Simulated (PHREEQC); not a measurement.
A made-up water analysis in mg/L, 84 °C, pH 6.85, pe 2.1: Na 6.43; K 1.3; Ca 16.3; Mg 3.21; Cl 3.49; S(6) as SO4 8.59; Alkalinity as HCO3 67.2; Si as SiO2 0.0143; Li 0.00315; B 0.0892.

Valence states are taken as typed.

Model: ion-association model, phreeqc.dat, run in PHREEQC.

Problem. Give the saturation index SI = log(IAP/K) of SiO2(a) (SiO2), Chalcedony (SiO2), before anything precipitates. Which could form?

Solution. SiO2(a) -4.32; Chalcedony -3.65. All of them are undersaturated. (pH 6.85.)

Constants without temperature data keep their 25 °C values here.
